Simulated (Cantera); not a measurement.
Cantera run:

```python
import numpy as np
import cantera as ct

gas_names = """
    HCL Fe2CL6 CL2 FeCL2
""".split()
cond_names = """
    Fe2O3(s) Fe(OH)3(s) FeCL3(s) FeCL3(L)
""".split()


# ... load() reads the species with a 1 bar reference pressure and builds the phases ...
species = {s.name: s for s in load("nasa_gas.yaml", gas_names) + load("nasa_condensed.yaml", cond_names)}
# Each term lists the table entries of one substance; the one whose range holds T is used.
reactions = {
    '2 Fe2O3 + 6 HCl(g) = Fe2Cl6(g) + 2 Fe(OH)3':
        [(-2, ['Fe2O3(s)']), (-6, ['HCL']), (1, ['Fe2CL6']), (2, ['Fe(OH)3(s)'])],
    '2 FeCl3 = Cl2(g) + 2 FeCl2(g)':
        [(-2, ['FeCL3(s)', 'FeCL3(L)']), (1, ['CL2']), (2, ['FeCL2'])],
}


def pick(names, T):
    return next(species[n] for n in names if species[n].thermo.min_temp <= T <= species[n].thermo.max_temp)


results = []
for label, terms in reactions.items():
    print(label)
    print("     T/K   dH/kJ  dS/(J/K)   dG/kJ   log10 K")
    for T in [350, 400, 450, 500, 550, 600, 650, 700]:
        used = [(nu, pick(names, T)) for nu, names in terms]
        dH = sum(nu * s.thermo.h(T) for nu, s in used) / 1e6
        dS = sum(nu * s.thermo.s(T) for nu, s in used) / 1e3
        dG = dH - T * dS / 1e3
        logK = -dG * 1e6 / (ct.gas_constant * T * np.log(10))
        results.append((label, T, dH, dS, dG, logK, [s.name for _, s in used]))
        print(f"{T:8g} {dH:8.1f} {dS:8.1f} {dG:8.1f} {logK:8.2f}")
```

Result:

```
2 Fe2O3 + 6 HCl(g) = Fe2Cl6(g) + 2 Fe(OH)3
     T/K   dH/kJ  dS/(J/K)   dG/kJ   log10 K
     350   -115.4   -550.9     77.4   -11.55
     400   -115.6   -551.5    104.9   -13.70
     450   -115.7   -551.6    132.5   -15.38
     500   -115.6   -551.5    160.1   -16.73
     550   -115.5   -551.3    187.7   -17.82
     600   -115.4   -551.1    215.2   -18.74
     650   -115.5   -551.2    242.8   -19.51
     700   -115.7   -551.5    270.4   -20.17
2 FeCl3 = Cl2(g) + 2 FeCl2(g)
     T/K   dH/kJ  dS/(J/K)   dG/kJ   log10 K
     350    514.4    529.5    329.1   -49.11
     400    511.7    522.2    302.8   -39.54
     450    508.4    514.6    276.8   -32.13
     500    504.6    506.5    251.3   -26.25
     550    500.3    498.3    226.2   -21.48
     600    409.2    340.5    204.9   -17.84
     650    403.8    331.8    188.1   -15.12
     700    398.4    323.8    171.7   -12.81
```

Cantera with NASA thermochemical tables; ideal gases at 1 bar, condensed phases pure. Condensed species are held in their standard states even where they would react or evaporate.
